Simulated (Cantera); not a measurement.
# Dilute partial oxidation

A perfectly stirred reactor is fed with C2H6 : O2 : N2 = 0.015 : 0.0086 : 1 (molar parts), equivalence ratio 6.1, at 1.00 atm; it is held at 1173 K, and followed from long to short residence time.

Model: GRI-Mech 3.0 (53 species, 325 reactions), integrated in Cantera. GRI-Mech 3.0 stops at C3 and has no aromatics, soot or wall deposition, so with more carbon than oxygen in the feed, carbon stays in small species such as C2H2 where larger ones or solid carbon would form.

```csv
τ (s),x C2H6,x O2,x HCO,x H,x H2O2
20,7.52e-5,9.71e-5,2.75e-10,3.95e-7,9.24e-10
6.0,0.000137,0.000179,8.41e-10,6.76e-7,2.40e-9
1.8,0.000261,0.000329,2.62e-9,1.12e-6,6.18e-9
0.55,0.000512,0.000603,7.95e-9,1.75e-6,1.65e-8
0.17,0.00103,0.00112,2.29e-8,2.56e-6,5.04e-8
0.050,0.00219,0.00222,6.05e-8,3.40e-6,2.19e-7
0.015,0.00458,0.00422,1.12e-7,3.78e-6,1.19e-6
0.0046,0.00929,0.00691,7.82e-8,2.85e-6,4.90e-6
0.0014,0.0143,0.00834,7.97e-10,4.46e-7,2.03e-6
0.00042,0.0146,0.00840,1.37e-11,1.06e-7,5.17e-8
0.00013,0.0147,0.00840,<1e-12,2.23e-8,2.32e-10
```
x: mole fraction; the columns are a selection and need not sum to one.
